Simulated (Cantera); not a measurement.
A perfectly stirred reactor is fed with C2H6 : O2 : N2 = 1 : 4.38 : 16.4 (molar parts), at 15.0 bar; it is adiabatic with a 800 K inlet, and is followed from long to short residence time, starting on the burning branch (τ in s: 0.37, 0.12, 0.038, 0.012, 0.0038, 0.0012, 0.00039, 0.00012, 3.9e-05).

Model: GRI-Mech 3.0 (53 species, 325 reactions), integrated in Cantera. The pressure lies above the range GRI-Mech 3.0 was tuned for (to about 10 atm).

Q: What does this change do: pressure from 15.0 bar to 2.80 bar?

A: 
```
quantity                                                                          before                                   after
------------------------------------------------  --------------------------------------  --------------------------------------
blow-out, bracketed by the residence times tried  burning at 39.0 µs, the shortest tried  burning at 39.0 µs, the shortest tried
x(C2H6) at τ = 0.370 s                                                           4.05e-9                                 1.32e-8
x(O2) at τ = 0.370 s                                                              0.0361                                  0.0372
x(H2) at τ = 0.370 s                                                            0.000634                                 0.00124
x(CO2) at τ = 0.370 s                                                             0.0870                                  0.0846
x(HCO) at τ = 0.370 s                                                           9.08e-10                                 2.23e-9
x(C2H6) at τ = 3.80 ms                                                           3.70e-7                                 1.16e-6
x(O2) at τ = 3.80 ms                                                              0.0387                                  0.0409
x(H2) at τ = 3.80 ms                                                            0.000702                                 0.00180
x(CO2) at τ = 3.80 ms                                                             0.0866                                  0.0821
x(HCO) at τ = 3.80 ms                                                            2.82e-8                                 1.54e-7
```

Q: What does this change do: O2 4.38 to 5.8 parts?

A: 
```json
[
 {"quantity": "blow-out, bracketed by the residence times tried", "before": "burning at 39.0 µs, the shortest tried", "after": "burning at 39.0 µs, the shortest tried"},
 {"quantity": "x(C2H6) at τ = 0.370 s", "before": "4.05e-9", "after": "4.97e-9"},
 {"quantity": "x(O2) at τ = 0.370 s", "before": "0.0361", "after": "0.0916"},
 {"quantity": "x(H2) at τ = 0.370 s", "before": "0.000634", "after": "0.000244"},
 {"quantity": "x(CO2) at τ = 0.370 s", "before": "0.0870", "after": "0.0833"},
 {"quantity": "x(HCO) at τ = 0.370 s", "before": "9.08e-10", "after": "3.24e-10"},
 {"quantity": "x(C2H6) at τ = 3.80 ms", "before": "3.70e-7", "after": "4.40e-7"},
 {"quantity": "x(O2) at τ = 3.80 ms", "before": "0.0387", "after": "0.0954"},
 {"quantity": "x(H2) at τ = 3.80 ms", "before": "0.000702", "after": "0.000281"},
 {"quantity": "x(CO2) at τ = 3.80 ms", "before": "0.0866", "after": "0.0830"},
 {"quantity": "x(HCO) at τ = 3.80 ms", "before": "2.82e-8", "after": "2.09e-8"}
]
```

Q: What does this change do: O2 4.38 to 3.2 parts?

A: 
```json
[
 {"quantity": "blow-out, bracketed by the residence times tried", "before": "burning at 39.0 µs, the shortest tried", "after": "burning at 39.0 µs, the shortest tried"},
 {"quantity": "x(C2H6) at τ = 0.370 s", "before": "4.05e-9", "after": "8.99e-9"},
 {"quantity": "x(O2) at τ = 0.370 s", "before": "0.0361", "after": "0.000159"},
 {"quantity": "x(H2) at τ = 0.370 s", "before": "0.000634", "after": "0.00713"},
 {"quantity": "x(CO2) at τ = 0.370 s", "before": "0.0870", "after": "0.0714"},
 {"quantity": "x(HCO) at τ = 0.370 s", "before": "9.08e-10", "after": "1.63e-8"},
 {"quantity": "x(C2H6) at τ = 3.80 ms", "before": "3.70e-7", "after": "7.52e-7"},
 {"quantity": "x(O2) at τ = 3.80 ms", "before": "0.0387", "after": "0.000753"},
 {"quantity": "x(H2) at τ = 3.80 ms", "before": "0.000702", "after": "0.00746"},
 {"quantity": "x(CO2) at τ = 3.80 ms", "before": "0.0866", "after": "0.0704"},
 {"quantity": "x(HCO) at τ = 3.80 ms", "before": "2.82e-8", "after": "8.34e-8"}
]
```
